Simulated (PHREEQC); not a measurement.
PHREEQC input (ion-association model, phreeqc.dat):

```
SOLUTION 1
  temp 60
  units mol/kgw
  pH 7 charge
  F 0.040282
  N(-3) 0.020094
  Si 4.7e-05
  P 0.067
  C(4) 1 CO2(g) -3.4
END
```

Output:

```
Initial solution 1.

-----------------------------Solution composition------------------------------

	Elements           Molality       Moles

	C(4)              6.503e-06   6.503e-06  Equilibrium with CO2(g)
	F                 4.028e-02   4.028e-02
	N(-3)             2.009e-02   2.009e-02
	P                 6.700e-02   6.700e-02
	Si                4.700e-05   4.700e-05

----------------------------Description of solution----------------------------

                                       pH  =   2.090      Charge balance
                                       pe  =   4.000
    Specific Conductance (µS/cm,  60°C)  = 9727
                        Density (g/cm³)  =   0.98718
                               Volume (L)  =   1.02080
                        Activity of water  =   0.998
                 Ionic strength (mol/kgw)  =   2.952e-02
                       Mass of water (kg)  =   1.000e+00
                 Total alkalinity (eq/kg)  =  -8.719e-02
                       Total CO2 (mol/kg)  =   6.503e-06
                       Temperature (°C)  =  60.00
                  Electrical balance (eq)  =   2.906e-17
 Percent error, 100*(Cat-|An|)/(Cat+|An|)  =   0.00
                               Iterations  =  27
                                  Total H  = 1.113138e+02
                                  Total O  = 5.577423e+01

----------------------------Distribution of species----------------------------

                                               Log       Log       Log    mole V
   Species          Molality    Activity  Molality  Activity     Gamma  cm³/mol

   H+              9.380e-03   8.135e-03    -2.028    -2.090    -0.062      0.00
   OH-             1.417e-11   1.184e-11   -10.849   -10.927    -0.078     -3.74
   H2O             5.551e+01   9.977e-01     1.744    -0.001     0.000     18.32
C(4)          6.503e-06
   CO2             6.503e-06   6.547e-06    -5.187    -5.184     0.003     36.19
   HCO3-           4.852e-10   4.115e-10    -9.314    -9.386    -0.072     26.01
   (CO2)2          2.014e-12   2.028e-12   -11.696   -11.693     0.003     72.38
   CO3-2           7.023e-18   3.632e-18   -17.153   -17.440    -0.286     -5.47
F             4.028e-02
   HF              3.748e-02   3.774e-02    -1.426    -1.423     0.003     13.56
   F-              1.893e-03   1.581e-03    -2.723    -2.801    -0.078     -1.61
   HF2-            3.119e-04   2.623e-04    -3.506    -3.581    -0.075     22.79
   SiF6-2          4.700e-05   2.402e-05    -4.328    -4.619    -0.291     43.63
H(0)          6.813e-16
   H2              3.407e-16   3.430e-16   -15.468   -15.465     0.003     28.58
N(-3)         2.009e-02
   NH4+            2.009e-02   1.664e-02    -1.697    -1.779    -0.082     18.39
   NH3             1.047e-08   1.054e-08    -7.980    -7.977     0.003     24.80
O(0)          0.000e+00
   O2              0.000e+00   0.000e+00   -51.347   -51.344     0.003     32.38
P             6.700e-02
   H3PO4           3.983e-02   4.010e-02    -1.400    -1.397     0.003     48.67
   H2PO4-          2.717e-02   2.304e-02    -1.566    -1.637    -0.072     32.40
   HPO4-2          4.101e-07   2.096e-07    -6.387    -6.679    -0.291      5.41
   PO4-3           1.055e-16   2.172e-17   -15.977   -16.663    -0.686    -25.85
Si            4.700e-05
   SiF6-2          4.700e-05   2.402e-05    -4.328    -4.619    -0.291     43.63
   H4SiO4          4.076e-09   4.104e-09    -8.390    -8.387     0.003     50.07
   H3SiO4-         2.368e-16   1.987e-16   -15.626   -15.702    -0.076     28.13
   H2SiO4-2        2.050e-26   1.060e-26   -25.688   -25.974    -0.286     (0)

------------------------------Saturation indices-------------------------------

  Phase               SI** log IAP   log K(333 K,   1 atm)

  Chalcedony       -5.20     -8.38   -3.19  SiO2
  CO2(g)           -3.40     -5.18   -1.78  CO2	 Pressure   0.0 atm, phi 1.000
  H2(g)           -12.33    -15.46   -3.14  H2
  H2O(g)           -0.71     -0.00    0.71  H2O
  NH3(g)           -9.13     -7.98    1.16  NH3
  O2(g)           -48.28    -51.34   -3.06  O2
  Quartz           -4.87     -8.38   -3.52  SiO2
  SiO2(a)          -5.93     -8.38   -2.45  SiO2

**For a gas, SI = log10(fugacity). Fugacity = pressure * phi / 1 atm.
  For ideal gases, phi = 1.
```

No solid was allowed to form. At this temperature some constants are extrapolated from 25 °C, and those without enthalpy data are left unchanged. SiF6-2 is the database's only silicon fluoride. Rows of some solids may be left out of the saturation table. The pe isn't typed and stays at its default of 4, so the indices of metals, sulfur and redox gases mean little. Solids whose constants lack an enthalpy keep their 25 °C log K in the table.
